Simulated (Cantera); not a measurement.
## Dilute partial oxidation

An isothermal, constant-pressure homogeneous reactor starts with 1.08 % C2H6, 0.325 % O2, 98.6 % N2, equivalence ratio 12, at 1500 K and 1.20 bar.

Detailed kinetics in Cantera: GRI-Mech 3.0 (53 species, 325 reactions). GRI-Mech 3.0 stops at C3 and has no aromatics, soot or wall deposition, so with more carbon than oxygen in the feed, carbon stays in small species such as C2H2 where larger ones or solid carbon would form.

```tsv
t (s)	x C2H6	x O2	x NO	x CO	x C2H2
5.00e-5	0.00989	0.00323	3.22e-10	3.23e-6	4.03e-6
0.000213	0.00534	0.00296	5.18e-9	0.000130	0.000332
0.000910	0.000220	0.00163	3.50e-8	0.00152	0.00387
0.00388	1.99e-5	0.000590	4.73e-8	0.00282	0.00712
0.0166	5.07e-6	0.000178	3.89e-8	0.00326	0.00776
0.0707	1.11e-6	3.18e-5	3.18e-8	0.00341	0.00778
0.302	5.31e-7	7.87e-7	2.51e-8	0.00345	0.00780
1.29	3.92e-7	<1e-12	1.15e-8	0.00349	0.00790
5.49	1.80e-7	<1e-12	8.92e-10	0.00372	0.00804
23.4	6.65e-8	<1e-12	3.56e-10	0.00455	0.00786
100	2.47e-8	<1e-12	1.04e-10	0.00592	0.00733
```
x: mole fraction; the columns are a selection and need not sum to one.

Equilibrium at this temperature and pressure: C2H6 1.53e-9, O2 <1e-12, NO <1e-12, CO 0.00635, C2H2 0.000746 (gas phase only).
